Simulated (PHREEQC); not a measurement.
Predominance of As at 25 °C: total As 6e-06 mol/kgw, S(6) 0.048, in an inert sodium salt; pH is set by adding NaOH or an inert acid, and the ionic strength runs from 0.24 to 0.42 mol/kgw over the map. No CO2 enters from the air. The second axis is pe, inside the stability field of water, with full redox equilibrium. Solids allowed: Arsenolite, Orpiment, As_native, Realgar. Others were left out.  Each point names the form that holds most of the As.

Equilibrium calculation in PHREEQC: ion-association model, wateq4f.dat.

Which form predominates at each of these points? (1) pH 1, pe 12.5 (Eh 0.74 V); (2) pH 1, pe 0.5 (Eh 0.03 V); (3) pH 9, pe 2 (Eh 0.12 V); (4) pH 5, pe -2.5 (Eh -0.15 V); (5) pH 4, pe 8 (Eh 0.47 V).

(1) H3AsO4 (aq); (2) Orpiment (solid); (3) HAsO4-2; (4) AsS(OH)(HS)-; (5) H2AsO4-.

Phases and species missing from the database can't appear, and slow reactions may keep a real system off this map.
